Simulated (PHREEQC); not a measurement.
0.03 mol of Quartz (SiO2) reacts with 1 kg of water at 60 °C by the database's rate law, with 1.1 m² per mol, salt factor 1. O2 is buffered at 0.21 atm. CO2 is held at log p = -1.5 (atm). Nothing may precipitate in this run.

Base run: PHREEQC, ion-association model, phreeqc.dat. Each further column changes one thing. The table gives dissolved Si (mol/kgw).

| time (s) | base | surface area ten times larger | temperature from 60 to 75 °C |
|---|---|---|---|
| 125000 | 3.80e-9 | 3.80e-8 | 1.54e-8 |
| 375000 | 1.14e-8 | 1.14e-7 | 4.62e-8 |
| 500000 | 1.52e-8 | 1.52e-7 | 6.16e-8 |
| 750000 | 2.28e-8 | 2.28e-7 | 9.24e-8 |
| 1000000 | 3.04e-8 | 3.04e-7 | 1.23e-7 |
| 1120000 | 3.42e-8 | 3.42e-7 | 1.39e-7 |
| 1380000 | 4.18e-8 | 4.18e-7 | 1.69e-7 |
| 1620000 | 4.94e-8 | 4.93e-7 | 2.00e-7 |
| 1750000 | 5.32e-8 | 5.31e-7 | 2.16e-7 |
| 2000000 | 6.08e-8 | 6.07e-7 | 2.46e-7 |

Away from 25 °C the constants follow the database's enthalpies or fits; those with neither stay at their 25 °C values.
